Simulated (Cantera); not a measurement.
A perfectly stirred reactor is fed with 2.79 % C2H4, 20.4 % O2, 76.8 % N2, at 1.00 bar; it is adiabatic with a 800 K inlet, and is followed from long to short residence time, starting on the burning branch (τ in s: 0.48, 0.19, 0.072, 0.028, 0.011, 0.0042, 0.0016, 0.00062, 0.00024, 9.2e-05, 3.6e-05, 1.4e-05).

Model: GRI-Mech 3.0 (53 species, 325 reactions), integrated in Cantera. GRI-Mech 3.0 was tuned for natural gas; its chemistry of ethylene as a main component is partial and can be far from experiment.

One state of this run: T (K) = 1804; x C2H4 = 7.57e-6; x O2 = 0.120; x H = 5.53e-5; x C2H2 = 1.32e-6; x CH2CO = 5.60e-6. x: mole fraction; the columns are a selection and need not sum to one.

**Question.** Which value of τ (s) does it belong to?
A) 3.6e-5
B) 0.0042
C) 0.0016
D) 0.028

**Answer.** D, 0.028
